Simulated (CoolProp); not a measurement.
A single-stage vapour-compression cycle with the fluid: evaporating at 301.15 K (dew point), condensing at 340.15 K (bubble point), superheat 10 K, subcooling 0 K, compressor efficiency 0.7, no pressure losses. The same conditions are run with several fluids, on thermodynamics alone (safety and materials aside).

Computed with CoolProp (reference Helmholtz-energy equation of state of each fluid (1-butene: Lemmon 2005; isobutane: Bücker 2006; CF3OCH3 (HFE-143m): Akasaka 2012; cyclopentane: Gedanitz 2015; R227EA: Lemmon 2016; ammonia: Gao 2020)).

| fluid | cooling COP | pressure ratio | discharge temperature (K) | refrigerating effect (kJ/kg) | volumetric capacity (kJ/m³) |
|---|---|---|---|---|---|
| 1-butene | 4.48 | 2.76 | 356.9 | 278 | 2140 |
| isobutane | 4.31 | 2.66 | 351.2 | 242 | 2300 |
| CF3OCH3 (HFE-143m) | 4.06 | 2.67 | 356.5 | 124 | 3520 |
| cyclopentane | 4.82 | 3.69 | 364.9 | 342 | 449 |
| R227EA | 3.74 | 2.79 | 345.5 | 69.4 | 2600 |
| ammonia | 4.40 | 2.81 | 416.7 | 987 | 7990 |
